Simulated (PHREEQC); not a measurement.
Part of a PHREEQC output (ion-association model, phreeqc.dat) (species under 1e-09 mol/kgw left out):

```
Initial solution 1.

-----------------------------Solution composition------------------------------

	Elements           Molality       Moles

	Br                6.960e-06   6.960e-06
	Ca                6.450e-03   6.450e-03
	Cl                2.233e-03   2.233e-03
	Cu(2)             2.980e-06   2.980e-06
	K                 1.048e-03   1.048e-03
	Li                8.491e-05   8.491e-05
	Mg                2.238e-06   2.238e-06
	Na                1.325e-02   1.325e-02
	S(6)              1.419e-02   1.419e-02
	Zn                3.510e-05   3.510e-05

----------------------------Description of solution----------------------------

                                       pH  =   2.700
                                       pe  =  11.300
    Specific Conductance (µS/cm,  25°C)  = 3284
                        Density (g/cm³)  =   0.99891
                               Volume (L)  =   1.00315
                        Activity of water  =   0.999
                 Ionic strength (mol/kgw)  =   4.005e-02
                       Mass of water (kg)  =   1.000e+00
                 Total alkalinity (eq/kg)  =  -3.550e-03
                       Temperature (°C)  =  25.00
                  Electrical balance (eq)  =   3.021e-04
 Percent error, 100*(Cat-|An|)/(Cat+|An|)  =   0.60
                               Iterations  =   5
                                  Total H  = 1.110160e+02
                                  Total O  = 5.556296e+01

----------------------------Distribution of species----------------------------

                                               Log       Log       Log    mole V
   Species          Molality    Activity  Molality  Activity     Gamma  cm³/mol

   H+              2.313e-03   1.995e-03    -2.636    -2.700    -0.064      0.00
   H2O             5.551e+01   9.994e-01     1.744    -0.000     0.000     18.07
Br            6.960e-06
   Br-             6.960e-06   5.720e-06    -5.157    -5.243    -0.085     24.71
Ca            6.450e-03
   Ca+2            4.406e-03   2.205e-03    -2.356    -2.657    -0.301    -17.67
   CaSO4           2.012e-03   2.031e-03    -2.696    -2.692     0.004      7.50
   CaHSO4+         3.194e-05   2.664e-05    -4.496    -4.575    -0.079     (0)
Cl            2.233e-03
   Cl-             2.233e-03   1.850e-03    -2.651    -2.733    -0.082     18.23
   ZnCl+           6.296e-08   5.227e-08    -7.201    -7.282    -0.081    -13.92
   CuCl+           5.926e-09   4.920e-09    -8.227    -8.308    -0.081      0.80
Cu(2)         2.980e-06
   Cu+2            1.939e-06   9.881e-07    -5.712    -6.005    -0.293    -26.17
   CuSO4           1.035e-06   1.045e-06    -5.985    -5.981     0.004     13.09
   CuCl+           5.926e-09   4.920e-09    -8.227    -8.308    -0.081      0.80
K             1.048e-03
   K+              1.012e-03   8.371e-04    -2.995    -3.077    -0.082      9.15
   KSO4-           3.624e-05   3.047e-05    -4.441    -4.516    -0.075     34.26
Li            8.491e-05
   Li+             8.302e-05   7.014e-05    -4.081    -4.154    -0.073     -1.25
   LiSO4-          1.893e-06   1.586e-06    -5.723    -5.800    -0.077     (0)
Mg            2.238e-06
   Mg+2            1.386e-06   7.080e-07    -5.858    -6.150    -0.292    -21.37
   MgSO4           8.518e-07   8.597e-07    -6.070    -6.066     0.004      5.84
Na            1.325e-02
   Na+             1.292e-02   1.081e-02    -1.889    -1.966    -0.077     -1.24
   NaSO4-          3.339e-04   2.807e-04    -3.476    -3.552    -0.075     15.23
S(6)          1.419e-02
   SO4-2           1.055e-02   5.180e-03    -1.977    -2.286    -0.309     15.15
   CaSO4           2.012e-03   2.031e-03    -2.696    -2.692     0.004      7.50
   HSO4-           1.205e-03   1.005e-03    -2.919    -2.998    -0.079     40.43
   NaSO4-          3.339e-04   2.807e-04    -3.476    -3.552    -0.075     15.23
   KSO4-           3.624e-05   3.047e-05    -4.441    -4.516    -0.075     34.26
   CaHSO4+         3.194e-05   2.664e-05    -4.496    -4.575    -0.079     (0)
   ZnSO4           1.263e-05   1.275e-05    -4.899    -4.895     0.004     21.71
   LiSO4-          1.893e-06   1.586e-06    -5.723    -5.800    -0.077     (0)
   Zn(SO4)2-2      1.110e-06   5.367e-07    -5.955    -6.270    -0.316    -12.21
   CuSO4           1.035e-06   1.045e-06    -5.985    -5.981     0.004     13.09
   MgSO4           8.518e-07   8.597e-07    -6.070    -6.066     0.004      5.84
Zn            3.510e-05
   Zn+2            2.130e-05   1.050e-05    -4.672    -4.979    -0.307    -24.90
   ZnSO4           1.263e-05   1.275e-05    -4.899    -4.895     0.004     21.71
   Zn(SO4)2-2      1.110e-06   5.367e-07    -5.955    -6.270    -0.316    -12.21
   ZnCl+           6.296e-08   5.227e-08    -7.201    -7.282    -0.081    -13.92

------------------------------Saturation indices-------------------------------

  Phase               SI** log IAP   log K(298 K,   1 atm)

  Gypsum           -0.36     -4.94   -4.58  CaSO4:2H2O
  H2(g)           -28.05    -31.15   -3.10  H2
  H2O(g)           -1.50     -0.00    1.50  H2O
  Halite           -6.27     -4.70    1.57  NaCl
  O2(g)           -27.19    -30.08   -2.89  O2
  Sylvite          -6.71     -5.81    0.90  KCl
  Zn(OH)2(e)      -11.08      0.42   11.50  Zn(OH)2

**For a gas, SI = log10(fugacity). Fugacity = pressure * phi / 1 atm.
  For ideal gases, phi = 1.
```

What share of the Mg does its main species hold, and what mean charge does dissolved Mg carry?

Mg+2 holds 62 % of the Mg; over all its species the charge per Mg is 1.24.

No solid was allowed to form. Complexes and solids missing from the database can't appear. Rows of some solids may be left out of the saturation table.
